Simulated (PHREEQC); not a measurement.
Predominance of Mn at 25 °C: total Mn 7e-06 mol/kgw, in an inert sodium salt; pH is set by adding NaOH or an inert acid, and the ionic strength runs from 0.10 to 0.24 mol/kgw over the map. No CO2 enters from the air. The second axis is pe, inside the stability field of water, with full redox equilibrium. Solids allowed: Pyrochroite, Pyrolusite, Manganite, Hausmannite, Bixbyite. Others were left out.  Each point names the form that holds most of the Mn.

The numbers come from PHREEQC with the ion-association model, wateq4f.dat.

Question: At pe = -5.5, how does the predominant form change with pH (grid from 6 to 13, step 1)?

Answer: Mn+2 at pH 6 to 10; Pyrochroite (solid) at pH 11 to 13.

Question: At pe = 6.5, how does the predominant form change with pH (grid from 1 to 13, step 1)?

Answer: Mn+2 at pH 1 to 8; Bixbyite (solid) at pH 9; Pyrolusite (solid) at pH 10 to 13.

Phases and species missing from the database can't appear, and slow reactions may keep a real system off this map.
